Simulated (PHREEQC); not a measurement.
Predominance of Fe at 25 °C: total Fe 8e-06 mol/kgw, in an inert sodium salt; pH is set by adding NaOH or an inert acid, and the ionic strength runs from 0.10 to 0.42 mol/kgw over the map. No CO2 enters from the air. The second axis is log10 of total P in mol/kgw; Fe is present as Fe(3), under 0.21 atm of O2. The run lets Hematite, Strengite precipitate or redissolve, and no other solid.  Each point names the form that holds most of the Fe.

Equilibrium calculation in PHREEQC: ion-association model, wateq4f.dat.

```
log total P | pH from 1 to 9 in steps of 0.67
  -1.2 | 2  2  3  3  1  1  1  1  1  1  1  1  1
 -1.53 | 2  2  3  3  1  1  1  1  1  1  1  1  1
 -1.87 | 2  2  3  1  1  1  1  1  1  1  1  1  1
  -2.2 | 2  2  3  1  1  1  1  1  1  1  1  1  1
 -2.53 | 2  2  1  1  1  1  1  1  1  1  1  1  1
 -2.87 | 2  2  1  1  1  1  1  1  1  1  1  1  1
  -3.2 | 2  2  1  1  1  1  1  1  1  1  1  1  1
 -3.53 | 2  2  1  1  1  1  1  1  1  1  1  1  1
 -3.87 | 4  1  1  1  1  1  1  1  1  1  1  1  1
  -4.2 | 4  1  1  1  1  1  1  1  1  1  1  1  1
 -4.53 | 4  1  1  1  1  1  1  1  1  1  1  1  1
 -4.87 | 4  1  1  1  1  1  1  1  1  1  1  1  1
  -5.2 | 4  1  1  1  1  1  1  1  1  1  1  1  1
```

Key: 1 = Hematite (solid), 2 = FeH2PO4+2, 3 = Strengite (solid), 4 = Fe+3.

Phases and species missing from the database can't appear, and slow reactions may keep a real system off this map. H3PO4, which wateq4f.dat lacks, is added to it with the constant of phreeqc.dat.
